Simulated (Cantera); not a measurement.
A freely propagating, adiabatic, planar premixed flame of 5.34 % CH₄, 4.38 % C₂H₆, 15.0 % O₂, 75.3 % N₂, equivalence ratio 1.7, unburnt at 575 K and 563 Torr; mixture-averaged transport, grid criteria slope 0.08 and curve 0.16, no radiation.

Detailed kinetics in Cantera: GRI-Mech 3.0 (53 species, 325 reactions). Burning velocities carry a grid error of a few per cent, more on coarse grids.

x: mole fraction of selected species; z is measured from the peak of heat release.

| z (mm) | T (K) | u (m/s) | x CH₄ | x C₂H₆ | x O₂ | x H₂O₂ | x CH₂O | x CO |
|---|---|---|---|---|---|---|---|---|
| -5.10 | 576 | 0.219 | 0.0530 | 0.0436 | 0.149 | 2.55e-7 | 4.06e-7 | 2.94e-5 |
| -3.40 | 582 | 0.223 | 0.0524 | 0.0432 | 0.147 | 2.14e-6 | 4.57e-6 | 0.000246 |
| -2.55 | 601 | 0.232 | 0.0514 | 0.0427 | 0.145 | 8.93e-6 | 2.44e-5 | 0.00103 |
| -1.70 | ___ | 0.269 | 0.0480 | 0.0403 | 0.135 | ___ | ___ | ___ |
| -0.850 | 995 | 0.402 | 0.0372 | 0.0272 | 0.1000 | 0.000156 | 0.00101 | 0.0247 |
| -0.425 | 1276 | 0.527 | 0.0271 | 0.0112 | 0.0645 | 6.25e-5 | 0.00143 | 0.0469 |
| 0 | 1543 | 0.648 | 0.0157 | 0.00135 | 0.0291 | 1.09e-6 | 0.000422 | 0.0707 |
| 0.425 | 1686 | 0.712 | 0.00837 | 0.000157 | 0.0107 | 1.43e-7 | 9.27e-5 | 0.0812 |
| 0.850 | 1743 | 0.737 | 0.00567 | 4.80e-5 | 0.00416 | 4.22e-8 | 3.50e-5 | 0.0836 |
| 1.70 | 1776 | 0.751 | 0.00428 | 1.20e-5 | 0.000982 | <1e-8 | 1.03e-5 | 0.0834 |
| 3.40 | 1787 | 0.755 | 0.00381 | 2.85e-6 | 0.000169 | <1e-8 | 3.30e-6 | 0.0821 |
| 6.80 | 1789 | 0.756 | 0.00351 | 1.19e-6 | 2.21e-5 | <1e-8 | 1.80e-6 | 0.0809 |
| 13.6 | 1788 | 0.756 | ___ | ___ | ___ | <1e-8 | ___ | 0.0803 |

Problem. Fill in the missing entries.

Solution. 
- -1.70, T (K): 686
- -1.70, x H₂O₂: 4.37e-5
- -1.70, x CH₂O: 0.000165
- -1.70, x CO: 0.00523
- 13.6, x CH₄: 0.00314
- 13.6, x C₂H₆: 8.09e-7
- 13.6, x O₂: 1.41e-6
- 13.6, x CH₂O: 1.41e-6
